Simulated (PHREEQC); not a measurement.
Make-up at 25 °C: 0.0051 mol/kgw Na2SeO4, 0.026 mol/kgw H3PO4 and 0.0068 mol/kgw FeCl3. Closed to the air; pH follows from the charge balance.

The numbers come from PHREEQC with the ion-association model, wateq4f.dat.

**Question.** Give the saturation index SI = log(IAP/K) of Hematite (Fe2O3), Goethite (FeOOH), Halite (NaCl), Fe(OH)3(a) (Fe(OH)3), before anything precipitates. Which could form?

**Answer.** Hematite +4.13; Goethite +1.06; Halite -5.44; Fe(OH)3(a) -4.83. Supersaturated: Hematite, Goethite. (pH 1.93.)

H3PO4, which wateq4f.dat lacks, is added to it with the constant of phreeqc.dat.
